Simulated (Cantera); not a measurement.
A perfectly stirred reactor is fed with C2H4 : O2 : N2 = 0.009 : 0.022 : 1 (molar parts), equivalence ratio 1.2, at 1950 Torr; it is held at 1248 K, and followed from long to short residence time.

Detailed kinetics in Cantera: GRI-Mech 3.0 (53 species, 325 reactions). GRI-Mech 3.0 was tuned for natural gas; its chemistry of ethylene as a main component is partial and can be far from experiment. The temperature is held fixed by assumption; the heat of reaction is taken as removed at once.

Question: Predict: x(C2H4) at τ = 15.0 s; x(O2) at τ = 15.0 s; x(C2H6) at τ = 15.0 s; x(CO2) at τ = 15.0 s; x(H) at τ = 15.0 s; x(C2H4) at τ = 25.0 ms; x(O2) at τ = 25.0 ms; x(C2H6) at τ = 25.0 ms; x(CO2) at τ = 25.0 ms; x(H) at τ = 25.0 ms.

Answer: 
```
Quantity                   Value
----------------------  --------
x(C2H4) at τ = 15.0 s    5.43e-5
x(O2) at τ = 15.0 s     0.000162
x(C2H6) at τ = 15.0 s    1.73e-6
x(CO2) at τ = 15.0 s      0.0116
x(H) at τ = 15.0 s       8.07e-7
x(C2H4) at τ = 25.0 ms  0.000409
x(O2) at τ = 25.0 ms     0.00322
x(C2H6) at τ = 25.0 ms   1.54e-5
x(CO2) at τ = 25.0 ms    0.00650
x(H) at τ = 25.0 ms      1.67e-5
```
